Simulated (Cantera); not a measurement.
## Reactions in the system N-O-Zr

Cantera with NASA thermochemical tables; ideal gases at 1 bar, condensed phases pure. Values are per mole of reaction as written; species without (g) are pure solids or liquids, kept so even where they would boil at 1 bar.

2 N2O(g) + 3 ZrO2 = 3 Zr + 4 NO2(g)

| T (K) | ΔH° (kJ) | ΔS° (J/K) | ΔG° (kJ) | log10 K | condensed phases |
|---|---|---|---|---|---|
| 300 | 3265.9 | 486.0 | 3120.1 | -543.25 | ZrO2(monoclinic), Zr(α) |
| 2150 | 3267.3 | 448.5 | 2303.1 | -55.95 | ZrO2(tetragonal), Zr(l) |
| 2200 | 3268.0 | 448.8 | 2280.7 | -54.15 | ZrO2(tetragonal), Zr(l) |
| 2250 | 3268.7 | 449.1 | 2258.2 | -52.42 | ZrO2(tetragonal), Zr(l) |
| 2300 | 3269.4 | 449.4 | 2235.8 | -50.77 | ZrO2(tetragonal), Zr(l) |
| 2350 | 3270.2 | 449.8 | 2213.3 | -49.19 | ZrO2(tetragonal), Zr(l) |
| 2400 | 3271.0 | 450.1 | 2190.8 | -47.68 | ZrO2(tetragonal), Zr(l) |
| 2450 | 3271.7 | 450.4 | 2168.3 | -46.23 | ZrO2(tetragonal), Zr(l) |
| 2500 | 3272.5 | 450.7 | 2145.7 | -44.83 | ZrO2(tetragonal), Zr(l) |
| 2550 | 3273.4 | 451.0 | 2123.2 | -43.49 | ZrO2(tetragonal), Zr(l) |
